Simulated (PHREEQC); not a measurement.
PHREEQC input (ion-association model, phreeqc.dat):

```
SOLUTION 1
  temp 25
  units mol/kgw
  pH 7 charge
  N(5) 0.0078
  Cu(2) 0.0039
  S(6) 0.085
  Cl 0.0013
  K 0.0013
END
```

Output:

```
Initial solution 1.

-----------------------------Solution composition------------------------------

	Elements           Molality       Moles

	Cl                1.300e-03   1.300e-03
	Cu(2)             3.900e-03   3.900e-03
	K                 1.300e-03   1.300e-03
	N(5)              7.800e-03   7.800e-03
	S(6)              8.500e-02   8.500e-02

----------------------------Description of solution----------------------------

                                       pH  =   1.071      Charge balance
                                       pe  =   4.000
    Specific Conductance (µS/cm,  25°C)  = 35192
                        Density (g/cm³)  =   1.00301
                               Volume (L)  =   1.00613
                        Activity of water  =   0.997
                 Ionic strength (mol/kgw)  =   1.315e-01
                       Mass of water (kg)  =   1.000e+00
                 Total alkalinity (eq/kg)  =  -1.700e-01
                       Temperature (°C)  =  25.00
                  Electrical balance (eq)  =  -2.476e-11
 Percent error, 100*(Cat-|An|)/(Cat+|An|)  =  -0.00
                               Iterations  =   8
                                  Total H  = 1.111824e+02
                                  Total O  = 5.586962e+01

----------------------------Distribution of species----------------------------

                                               Log       Log       Log    mole V
   Species          Molality    Activity  Molality  Activity     Gamma  cm³/mol

   H+              1.042e-01   8.487e-02    -0.982    -1.071    -0.089      0.00
   OH-             1.605e-13   1.188e-13   -12.794   -12.925    -0.131     -3.65
   H2O             5.551e+01   9.966e-01     1.744    -0.001     0.000     18.07
Cl            1.300e-03
   Cl-             1.297e-03   9.680e-04    -2.887    -3.014    -0.127     18.38
   CuCl+           3.464e-06   2.596e-06    -5.460    -5.586    -0.125      1.01
   CuCl2           1.309e-09   1.350e-09    -8.883    -8.870     0.013     31.02
   CuCl3-          6.186e-15   4.636e-15   -14.209   -14.334    -0.125     (0)
   CuCl4-2         6.542e-20   2.249e-20   -19.184   -19.648    -0.464     (0)
Cu(2)         3.900e-03
   Cu+2            2.691e-03   9.964e-04    -2.570    -3.002    -0.431    -25.88
   CuSO4           1.205e-03   1.242e-03    -2.919    -2.906     0.013     13.09
   CuCl+           3.464e-06   2.596e-06    -5.460    -5.586    -0.125      1.01
   CuCl2           1.309e-09   1.350e-09    -8.883    -8.870     0.013     31.02
   CuOH+           1.561e-10   1.170e-10    -9.807    -9.932    -0.125     (0)
   Cu2(OH)2+2      1.738e-14   5.990e-15   -13.760   -14.223    -0.462     (0)
   CuCl3-          6.186e-15   4.636e-15   -14.209   -14.334    -0.125     (0)
   Cu(OH)2         2.785e-15   2.870e-15   -14.555   -14.542     0.013     (0)
   CuCl4-2         6.542e-20   2.249e-20   -19.184   -19.648    -0.464     (0)
   Cu(OH)3-        2.650e-27   2.031e-27   -26.577   -26.692    -0.116     (0)
   Cu(OH)4-2       1.380e-38   4.758e-39   -37.860   -38.323    -0.462     (0)
H(0)          9.894e-14
   H2              4.947e-14   5.099e-14   -13.306   -13.292     0.013     28.61
K             1.300e-03
   K+              1.248e-03   9.285e-04    -2.904    -3.032    -0.129      9.28
   KSO4-           5.163e-05   3.984e-05    -4.287    -4.400    -0.113     34.42
N(5)          7.800e-03
   NO3-            7.800e-03   5.699e-03    -2.108    -2.244    -0.136     29.81
O(0)          0.000e+00
   O2              0.000e+00   0.000e+00   -65.811   -65.798     0.013     30.40
S(6)          8.500e-02
   HSO4-           6.576e-02   5.039e-02    -1.182    -1.298    -0.116     40.58
   SO4-2           1.798e-02   6.107e-03    -1.745    -2.214    -0.469     15.76
   CuSO4           1.205e-03   1.242e-03    -2.919    -2.906     0.013     13.09
   KSO4-           5.163e-05   3.984e-05    -4.287    -4.400    -0.113     34.42

------------------------------Saturation indices-------------------------------

  Phase               SI** log IAP   log K(298 K,   1 atm)

  H2(g)           -10.19    -13.29   -3.10  H2
  H2O(g)           -1.50     -0.00    1.50  H2O
  O2(g)           -62.91    -65.80   -2.89  O2
  Sylvite          -6.95     -6.05    0.90  KCl

**For a gas, SI = log10(fugacity). Fugacity = pressure * phi / 1 atm.
  For ideal gases, phi = 1.
```

This is a speciation only: nothing precipitates in the calculation. Rows of some solids may be left out of the saturation table. The pe isn't typed and stays at its default of 4, so the indices of metals, sulfur and redox gases mean little.
